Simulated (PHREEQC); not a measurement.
Synthetic water in mg/kgw, 25 °C, pH 3.32, pe 10: Na 74.5; K 53.3; Ca 6.79; Mg 6.67; Cl 33.4; S(6) as SO4 266; Si as SiO2 1.1; Ba 2.75.

Cl is adjusted to close the charge balance.
Valence states are taken as typed.

All values are PHREEQC results (ion-association model, wateq4f.dat), not measurements.

Precipitation was switched off in this run.

Question: Order these S species by the share of S that they hold, largest first: HSO4-, NaSO4-, SO4-2, CaSO4, MgSO4.

Answer: SO4-2 (92 %), HSO4- (3.2 %), MgSO4 (2.2 %), CaSO4 (1.2 %), NaSO4- (1.0 %)

The pH is 3.32 and the ionic strength 0.00871 mol/kgw. The solution is supersaturated, for example in Barite, so a real one may precipitate; this is no full list.
